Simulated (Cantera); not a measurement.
Input: 1 mol CHF₃, at 1100 Pa.

Points: T (K) = 2000, 2250, 2500, 2750, 3000, 3250, 3500, 3750, 4000, 4250, 4500, 4750, 5000.

Cantera's Mixture.equilibrate('TP', solver="vcs", rtol=1e-11, max_steps=5000) on the NASA tables stopped like this:

```
T = 2000 K  P = 1100 Pa  gas = 1.574 mol
   x: HF 6.351e-01  CF4 2.807e-01  CF2 5.632e-02  F 2.421e-02  CF3 3.458e-03
   condensed (mol): C(gr) 0.4637
T = 2250 K  P = 1100 Pa  gas = 1.945 mol
   x: HF 5.141e-01  CF2 2.147e-01  F 1.573e-01  CF4 1.043e-01  CF3 7.363e-03  CF 2.172e-03
   condensed (mol): C(gr) 0.3609
ERROR: FAILURE its = 5001!

*******************************************************************************
CanteraError thrown by MultiPhase::equilibrate:
VCS solver failed. Return code: -1
*******************************************************************************
```

Task: What got this run through?

Result: This is not unique; one that fits is The failure is numerical, not chemical. The same input converged with solver="gibbs", rtol=1e-10, max_steps=50000, and the result passed a check of the equilibrium conditions:
```
T = 2000 K  P = 1100 Pa  gas = 1.574 mol
   x: HF 6.351e-01  CF4 2.807e-01  CF2 5.632e-02  F 2.421e-02  CF3 3.458e-03
   condensed (mol): C(gr) 0.4637
T = 2250 K  P = 1100 Pa  gas = 1.945 mol
   x: HF 5.141e-01  CF2 2.147e-01  F 1.573e-01  CF4 1.043e-01  CF3 7.363e-03  CF 2.172e-03
   condensed (mol): C(gr) 0.3609
T = 2500 K  P = 1100 Pa  gas = 2.486 mol
   x: HF 4.022e-01  F 3.890e-01  CF2 1.893e-01  CF 1.270e-02  CF4 4.412e-03  CF3 2.264e-03
   condensed (mol): C(gr) 0.4809
T = 2750 K  P = 1100 Pa  gas = 2.804 mol
   x: F 5.338e-01  HF 3.555e-01  CF2 7.229e-02  CF 3.491e-02  C3 1.534e-03  H 1.070e-03
   condensed (mol): C(gr) 0.6835
T = 3000 K  P = 1100 Pa  gas = 3.074 mol
   x: F 5.538e-01  HF 3.171e-01  CF 6.407e-02  C3 2.836e-02  CF2 2.040e-02  H 8.033e-03  C 4.608e-03  C2 2.881e-03
   condensed (mol): C(gr) 0.437
T = 3250 K  P = 1100 Pa  gas = 3.452 mol
   x: F 5.542e-01  HF 2.493e-01  C3 5.903e-02  CF 5.817e-02  H 3.965e-02  C 2.330e-02  C2 1.117e-02  CF2 3.683e-03
   condensed (mol): none
T = 3500 K  P = 1100 Pa  gas = 3.895 mol
   x: F 5.823e-01  HF 1.474e-01  H 1.082e-01  C 6.556e-02  CF 3.932e-02  C3 3.802e-02  C2 1.754e-02
   condensed (mol): none
T = 3750 K  P = 1100 Pa  gas = 4.445 mol
   x: F 5.943e-01  H 1.656e-01  C 1.289e-01  HF 5.851e-02  CF 2.191e-02  C2 1.667e-02  C3 1.336e-02
   condensed (mol): none
T = 4000 K  P = 1100 Pa  gas = 4.792 mol
   x: F 5.963e-01  H 1.882e-01  C 1.743e-01  HF 2.006e-02  CF 9.666e-03  C2 8.925e-03  C3 2.239e-03
   condensed (mol): none
T = 4250 K  P = 1100 Pa  gas = 4.924 mol
   x: F 5.981e-01  H 1.957e-01  C 1.910e-01  HF 7.233e-03  CF 3.936e-03  C2 3.624e-03
   condensed (mol): none
T = 4500 K  P = 1100 Pa  gas = 4.97 mol
   x: F 5.991e-01  H 1.983e-01  C 1.964e-01  HF 2.852e-03  CF 1.674e-03  C2 1.461e-03
   condensed (mol): none
T = 4750 K  P = 1100 Pa  gas = 4.987 mol
   x: F 5.995e-01  H 1.992e-01  C 1.983e-01  HF 1.229e-03
   condensed (mol): none
T = 5000 K  P = 1100 Pa  gas = 4.995 mol
   x: F 5.996e-01  H 1.996e-01  C 1.990e-01
   condensed (mol): none
```

The gas is ideal and each condensed phase is pure. Gases not in the tables: C2F6 and larger saturated fluorocarbons.
